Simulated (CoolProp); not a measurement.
A single-stage vapour-compression cycle with 1-butene: evaporating at 245.15 K (dew point), condensing at 303.15 K (bubble point), superheat 2 K, subcooling 5 K, compressor efficiency 0.75, no pressure losses. Each further row changes one setting.

Computed with CoolProp (reference Helmholtz-energy equation of state, Lemmon 2005). It is a short technical equation, of lower accuracy than the large ones.

```json
[
 {"case": "as stated", "cooling COP": "(withheld)", "pressure ratio": "8.65", "discharge temperature (K)": "329.6", "refrigerating effect (kJ/kg)": "298", "volumetric capacity (kJ/m³)": "332"},
 {"case": "evaporating temperature 250.15 K", "cooling COP": "3.00", "pressure ratio": "6.86", "discharge temperature (K)": "326.3", "refrigerating effect (kJ/kg)": "305", "volumetric capacity (kJ/m³)": "420"},
 {"case": "condensing temperature 298.15 K", "cooling COP": "2.95", "pressure ratio": "(withheld)", "discharge temperature (K)": "(withheld)", "refrigerating effect (kJ/kg)": "310", "volumetric capacity (kJ/m³)": "345"},
 {"case": "subcooling 10 K", "cooling COP": "(withheld)", "pressure ratio": "8.65", "discharge temperature (K)": "329.6", "refrigerating effect (kJ/kg)": "310", "volumetric capacity (kJ/m³)": "345"},
 {"case": "superheat 12 K", "cooling COP": "2.64", "pressure ratio": "8.65", "discharge temperature (K)": "340.2", "refrigerating effect (kJ/kg)": "(withheld)", "volumetric capacity (kJ/m³)": "(withheld)"},
 {"case": "compressor efficiency 0.65", "cooling COP": "2.28", "pressure ratio": "8.65", "discharge temperature (K)": "(withheld)", "refrigerating effect (kJ/kg)": "298", "volumetric capacity (kJ/m³)": "332"}
]
```

**Question.** What belongs in the gaps?

**Answer.** 
- as stated, cooling COP: 2.63
- condensing temperature 298.15 K, pressure ratio: 7.45
- condensing temperature 298.15 K, discharge temperature (K): 323.7
- subcooling 10 K, cooling COP: 2.73
- superheat 12 K, refrigerating effect (kJ/kg): 312
- superheat 12 K, volumetric capacity (kJ/m³): 333
- compressor efficiency 0.65, discharge temperature (K): 339.6
